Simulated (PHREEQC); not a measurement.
Part of a PHREEQC output (ion-association model, phreeqc.dat) (species under 1e-09 mol/kgw left out):

```
Initial solution 1.

-----------------------------Solution composition------------------------------

	Elements           Molality       Moles

	Cl                1.260e-02   1.260e-02
	Fe(3)             4.200e-03   4.200e-03
	S(6)              1.400e-02   1.400e-02

----------------------------Description of solution----------------------------

                                       pH  =   1.706      Charge balance
                                       pe  =   4.000
    Specific Conductance (µS/cm,  25°C)  = 8738
                        Density (g/cm³)  =   1.00303
                               Volume (L)  =   0.99903
                        Activity of water  =   0.999
                 Ionic strength (mol/kgw)  =   3.402e-02
                       Mass of water (kg)  =   1.000e+00
                 Total alkalinity (eq/kg)  =  -3.640e-02
                       Temperature (°C)  =  25.00
                           Pressure (atm)  = 100.00
                  Electrical balance (eq)  =  -9.194e-17
 Percent error, 100*(Cat-|An|)/(Cat+|An|)  =  -0.00
                               Iterations  =  20
                                  Total H  = 1.110406e+02
                                  Total O  = 5.556228e+01

----------------------------Distribution of species----------------------------

                                               Log       Log       Log    mole V
   Species          Molality    Activity  Molality  Activity     Gamma  cm³/mol

   H+              2.262e-02   1.967e-02    -1.646    -1.706    -0.061      0.00
   H2O             5.551e+01   9.992e-01     1.744    -0.000     0.000     17.99
Cl            1.260e-02
   Cl-             1.253e-02   1.052e-02    -1.902    -1.978    -0.076     18.27
   FeCl+2          6.237e-05   3.218e-05    -4.205    -4.492    -0.287     (0)
   FeCl2+          1.921e-06   1.628e-06    -5.717    -5.788    -0.072     (0)
   FeCl3           1.829e-09   1.844e-09    -8.738    -8.734     0.003     (0)
Fe(3)         4.200e-03
   FeSO4+          3.260e-03   2.763e-03    -2.487    -2.559    -0.072     (0)
   Fe+3            3.302e-04   9.409e-05    -3.481    -4.026    -0.545     (0)
   FeHSO4+2        2.874e-04   1.456e-04    -3.542    -3.837    -0.295     (0)
   Fe(SO4)2-       1.919e-04   1.619e-04    -3.717    -3.791    -0.074     (0)
   FeOH+2          6.432e-05   3.318e-05    -4.192    -4.479    -0.287     (0)
   FeCl+2          6.237e-05   3.218e-05    -4.205    -4.492    -0.287     (0)
   FeCl2+          1.921e-06   1.628e-06    -5.717    -5.788    -0.072     (0)
   Fe(OH)2+        7.060e-07   6.002e-07    -6.151    -6.222    -0.071     (0)
   Fe2(OH)2+4      4.504e-07   2.964e-08    -6.346    -7.528    -1.182     (0)
   FeCl3           1.829e-09   1.844e-09    -8.738    -8.734     0.003     (0)
S(6)          1.400e-02
   HSO4-           5.161e-03   4.354e-03    -2.287    -2.361    -0.074     40.20
   SO4-2           4.908e-03   2.524e-03    -2.309    -2.598    -0.289     14.63
   FeSO4+          3.260e-03   2.763e-03    -2.487    -2.559    -0.072     (0)
   FeHSO4+2        2.874e-04   1.456e-04    -3.542    -3.837    -0.295     (0)
   Fe(SO4)2-       1.919e-04   1.619e-04    -3.717    -3.791    -0.074     (0)

------------------------------Saturation indices-------------------------------

  Phase               SI** log IAP   log K(298 K, 100 atm)

  Fe(OH)3(a)       -3.71      1.09    4.80  Fe(OH)3
  Goethite          2.12      1.09   -1.03  FeOOH
  H2(g)           -11.46    -14.61   -3.15  H2
  H2O(g)           -1.47     -0.00    1.47  H2O
  Hematite          6.23      2.18   -4.05  Fe2O3
  O2(g)           -60.30    -63.25   -2.95  O2

**For a gas, SI = log10(fugacity). Fugacity = pressure * phi / 1 atm.
  For ideal gases, phi = 1.
```

Problem. What share of the Fe does its main species hold, and what mean charge does dissolved Fe carry?

Solution. FeSO4+ holds 78 % of the Fe; over all its species the charge per Fe is 1.16.

Precipitation was switched off in this run. The solution is supersaturated, for example in Hematite (slow to form), Goethite (slow to form), so a real one may precipitate; this is no full list. Under pressure, the constants of complexes without a molar volume in the database are unreliable. Rows of some solids may be left out of the saturation table. The pe isn't typed and stays at its default of 4, so the indices of metals, sulfur and redox gases mean little. The printed conductance leaves out ions that have no diffusion coefficient in the database. Solids without a molar volume get a wrong pressure term in the table.
